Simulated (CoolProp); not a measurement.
A simple Rankine cycle with R1234ze(Z): condensing at 304.15 K, boiler at 1.07 MPa, turbine inlet 377.6 K, turbine efficiency 0.65, pump efficiency 0.7, no recuperator. Each further row changes one setting.

Model: reference Helmholtz-energy equation of state, Akasaka 2019, in CoolProp.

```
case                             thermal efficiency (%)  net work (kJ/kg)  heat in (kJ/kg)  turbine exit temperature (K)  volume ratio over the turbine
-------------------------------  ----------------------  ----------------  ---------------  ----------------------------  -----------------------------
as stated                                           8.7              22.2              255                         336.4                           5.17
turbine inlet 397.6 K                               8.7              24.3              278                         358.4                           5.05
condensing temperature 296.15 K                     9.8              26.0              265                         330.9                           6.76
boiler pressure 0.749 MPa                           7.0              18.4              262                         348.0                           3.48
turbine efficiency 0.55                             7.3              18.6              255                         340.2                           5.24
```
